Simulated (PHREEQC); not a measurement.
NH3 is added in steps, without added water, to 1 kg of water holding 27 mmol/kgw Na2SO4, 0.81 mmol/kgw KCl and 0.00043 mmol/kgw H4SiO4, at 25 °C. Oxygen alone is held at its pressure in air (log pO2 = -0.68). CO2 from the air is kept out. No solid was allowed to form.

Base run: PHREEQC, ion-association model, wateq4f.dat. Each further column changes one thing. The table gives H3SiO4- (mol/kgw).

```tsv
NH3 added (mol)	base	temperature from 25 to 65 °C	H4SiO4 from 4.3e-07 to 4.3e-06 mol/kgw	solids may form
0	1.12e-9	(withheld)	1.09e-8	1.12e-9
5.667e-05	1.31e-7	4.25e-8	1.28e-6	1.31e-7
0.0001417	1.89e-7	(withheld)	1.87e-6	1.89e-7
0.0001983	2.11e-7	8.40e-8	2.09e-6	2.11e-7
0.0002833	2.34e-7	(withheld)	2.32e-6	2.34e-7
0.00034	2.45e-7	1.08e-7	2.44e-6	2.45e-7
0.0003967	2.54e-7	(withheld)	2.53e-6	2.54e-7
0.0004817	2.66e-7	1.24e-7	2.64e-6	2.66e-7
0.0005383	2.72e-7	(withheld)	2.71e-6	2.72e-7
0.0006233	2.80e-7	(withheld)	2.79e-6	2.80e-7
0.00068	2.85e-7	1.42e-7	2.84e-6	2.85e-7
```

Task: Fill in the missing entries.

Result: 
- 0, temperature from 25 to 65 °C: 1.29e-9
- 0.0001417, temperature from 25 to 65 °C: 7.11e-8
- 0.0002833, temperature from 25 to 65 °C: 9.92e-8
- 0.0003967, temperature from 25 to 65 °C: 1.15e-7
- 0.0005383, temperature from 25 to 65 °C: 1.30e-7
- 0.0006233, temperature from 25 to 65 °C: 1.38e-7

 Away from 25 °C the constants follow the database's enthalpies or fits; those with neither stay at their 25 °C values. Solids allowed in the column 'solids may form': Chalcedony, Halite, Mirabilite.
